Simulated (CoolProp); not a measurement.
A single-stage vapour-compression cycle with the fluid: evaporating at 262.15 K (dew point), condensing at 314.15 K (bubble point), superheat 5 K, subcooling 5 K, compressor efficiency 0.85, no pressure losses. The same conditions are run with several fluids, on thermodynamics alone (safety and materials aside).

The numbers come from the reference Helmholtz-energy equation of state of each fluid (R245fa: Akasaka 2015; vinyl chloride: Thol 2022; R124: de Vries 1995; hydrogen sulfide: Lemmon 2006; R1234yf: Lemmon 2022; R142b: Lemmon 2006) in CoolProp.

```json
[
 {"fluid": "R245fa", "cooling COP": "3.58", "pressure ratio": "…", "discharge temperature (K)": "…", "refrigerating effect (kJ/kg)": "154", "volumetric capacity (kJ/m³)": "297"},
 {"fluid": "vinyl chloride", "cooling COP": "3.68", "pressure ratio": "5.44", "discharge temperature (K)": "361.7", "refrigerating effect (kJ/kg)": "286", "volumetric capacity (kJ/m³)": "944"},
 {"fluid": "R124", "cooling COP": "3.47", "pressure ratio": "5.78", "discharge temperature (K)": "323.1", "refrigerating effect (kJ/kg)": "117", "volumetric capacity (kJ/m³)": "789"},
 {"fluid": "hydrogen sulfide", "cooling COP": "3.37", "pressure ratio": "…", "discharge temperature (K)": "392.7", "refrigerating effect (kJ/kg)": "384", "volumetric capacity (kJ/m³)": "4750"},
 {"fluid": "R1234yf", "cooling COP": "3.26", "pressure ratio": "4.89", "discharge temperature (K)": "320.0", "refrigerating effect (kJ/kg)": "111", "volumetric capacity (kJ/m³)": "1320"},
 {"fluid": "R142b", "cooling COP": "3.60", "pressure ratio": "…", "discharge temperature (K)": "331.4", "refrigerating effect (kJ/kg)": "168", "volumetric capacity (kJ/m³)": "740"}
]
```

Question: What belongs in the gaps?

Answer: 
- R245fa, pressure ratio: 8.23
- R245fa, discharge temperature (K): 322.6
- hydrogen sulfide, pressure ratio: 3.97
- R142b, pressure ratio: 5.73
